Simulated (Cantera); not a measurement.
Cantera run:

```python
import numpy as np
import cantera as ct

gas_names = """
    C CCL CCL2 CCL3 CCL4 CH CHCL CHCL3 CH2 CH2CL2 CH3 CH3CL CH4 C2 C2CL2 C2CL4 C2CL6 C2H C2HCL
    C2H2,acetylene C2H2,vinylidene C2H3,vinyl C2H4 C2H5 C2H6 C3 C3H3,propargyl C3H4,allene C3H4,propyne
    C3H4,cyclo- C3H5,allyl C3H6,propylene C3H6,cyclo- C3H7,n-propyl C3H7,i-propyl C3H8 C4 C4H2
    C4H4,1,3-cyclo- C4H6,butadiene C4H6,2-butyne C4H6,cyclo- C4H8,1-butene C4H8,cis2-buten
    C4H8,tr2-butene C4H8,isobutene C4H8,cyclo- C4H9,n-butyl C4H9,i-butyl C4H9,s-butyl C4H9,t-butyl
    C4H10,isobutane C4H10,n-butane C5 C5H6,1,3cyclo- C5H8,cyclo- C5H10,1-pentene C5H10,cyclo-
    C5H11,pentyl C5H11,t-pentyl C5H12,n-pentane C5H12,i-pentane CH3C(CH3)2CH3 C6H2 C6H5,phenyl C6H6
    C6H10,cyclo- C6H12,1-hexene C6H12,cyclo- C6H13,n-hexyl C7H7,benzyl C7H8 C7H14,1-heptene
    C7H15,n-heptyl C7H16,n-heptane C8H8,styrene C8H10,ethylbenz C8H16,1-octene C8H17,n-octyl
    C8H18,isooctane C8H18,n-octane C9H19,n-nonyl C10H8,naphthale C10H21,n-decyl C12H9,o-bipheny
    C12H10,bipheny CL CL2 H HCL H2 Si SiC SiC2 SiC4H12 SiCL SiCL2 SiCL3 SiCL4 SiH SiHCL3 SiH2 SiH2CL2
    SiH3 SiH3CL SiH4 Si2 Si2C Si3
""".split()
cond_names = """
    C(gr) C6H6(L) C7H8(L) C8H18(L),n-octa Si(cr) Si(L) SiC(b)
""".split()


def load(file, names, dense=False):
    # The tables refer to 1 bar. Condensed volumes are neglected.
    table = {s.name: s for s in ct.Species.list_from_file(file)}
    out = []
    for n in names:
        d = dict(table[n].input_data)
        d["thermo"] = dict(d["thermo"], **{"reference-pressure": 1e5})
        if dense:
            d["equation-of-state"] = {"model": "constant-volume", "density": "1e6 g/cm^3"}
        out.append(ct.Species.from_dict(d))
    return out


gas = ct.Solution(thermo="ideal-gas", species=load("nasa_gas.yaml", gas_names))
cond = {s.name: ct.Solution(thermo="fixed-stoichiometry", species=[s], name=s.name)
        for s in load("nasa_condensed.yaml", cond_names, dense=True)}
atoms = {
    'SiCl4': {'Si': 1, 'CL': 4},
    'C3H8': {'C': 3, 'H': 8},
    'H2': {'H': 2},
}
top_T = {'C(gr)': 4500, 'SiC(b)': 3050}  # K; cautious upper limits of use, not melting points


def equilibrate(T, P, feed):
    n = {}
    for name, mol in feed.items():
        for a, k in atoms[name].items():
            n[a] = n.get(a, 0.0) + k * mol
    gas.TPX = T, P, n
    mass = sum(n.values()) * gas.mean_molecular_weight
    gas.equilibrate("TP")
    valid = [c for c in cond.values() if c.min_temp <= T <= top_T.get(c.name, c.max_temp)]
    mix = ct.Mixture([(gas, mass / gas.mean_molecular_weight)] + [(c, 0.0) for c in valid])
    mix.T, mix.P = T, P
    mix.equilibrate("TP", solver="vcs", rtol=1e-11, max_steps=5000)
    return mix


results = []
feed = {'SiCl4': 1, 'C3H8': 0.036, 'H2': 1200}  # mol
T = 2023.15  # K
for P in [100, 320, 1000, 3200, 10000, 32000, 100000]:
    mix = equilibrate(T, P, feed)
    results.append((T, P, feed, dict(zip(mix.species_names, mix.species_moles))))

top = {s: max(r[3][s] / sum(r[3][g] for g in gas_names) for r in results) for s in gas_names}
cols = sorted((s for s in top if top[s] > 1e-06), key=lambda s: -top[s])[:6]
seen = [c for c in cond_names if any(r[3].get(c, 0) > 1e-12 for r in results)]
print("log10 of partial pressures in bar; condensed amounts in mol")
print(f"{'P/Pa':>10s}" + "".join(f"{s[:9]:>10s}" for s in cols + seen))
for T, P, feed, n in results:
    ng = sum(n[g] for g in gas_names)
    print(f"{P:10.4g}" + "".join(f"{np.log10(max(n[s] / ng * P / 1e5, 1e-99)):10.3f}" for s in cols)
          + "".join(f"{n.get(c, 0):10.4g}" for c in seen))
```

Output:

```
log10 of partial pressures in bar; condensed amounts in mol
      P/Pa        H2         H       HCL        Si        CL      SiH2     Si(L)    SiC(b)
       100    -3.028    -4.235    -5.511    -6.106    -6.847    -8.807         0         0
       320    -2.511    -3.977    -4.992    -5.608    -6.587    -7.793         0         0
      1000    -2.010    -3.726    -4.490    -5.137    -6.335    -6.820         0         0
      3200    -1.501    -3.472    -3.982    -4.694    -6.082    -5.868         0   0.01968
     1e+04    -1.004    -3.223    -3.489    -4.311    -5.837    -4.989         0    0.0759
   3.2e+04    -0.498    -2.970    -2.982    -4.244    -5.584    -4.415    0.4185   0.08416
     1e+05    -0.002    -2.722    -2.486    -4.244    -5.335    -3.920    0.6296    0.0688
```

These are equilibrium values from Cantera (NASA tables, ideal gas, pure condensed phases), not measurements of a reactor. Mutual solubility and eutectic melting of coexisting phases are not modelled. The tables' values for SiCl are old estimates; treat these amounts as uncertain. Gases not in the tables: Si2H6 and higher silanes.
